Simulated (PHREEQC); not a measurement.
**Spent oxide etchant**

Consider water at 25 °C with 0.0012 mol NH4HF2, 0.082 mol (NH4)2SiF6, 7e-05 mol HBF4 and 0.016 mol H2SO4 per kg of water. Closed to the air; pH follows from the charge balance.

Model: ion-association model, wateq4f.dat, run in PHREEQC.

**Question.** Give the saturation index SI = log(IAP/K) of SiO2(a) (SiO2), Quartz (SiO2), Chalcedony (SiO2), before anything precipitates. Which could form?

**Answer.** SiO2(a) -0.40; Quartz +0.86; Chalcedony +0.44. Supersaturated: Quartz, Chalcedony. (pH 1.71.)

SiF6-2 is the database's only silicon fluoride. Real BF4- forms and hydrolyses slowly; the run takes it at equilibrium.
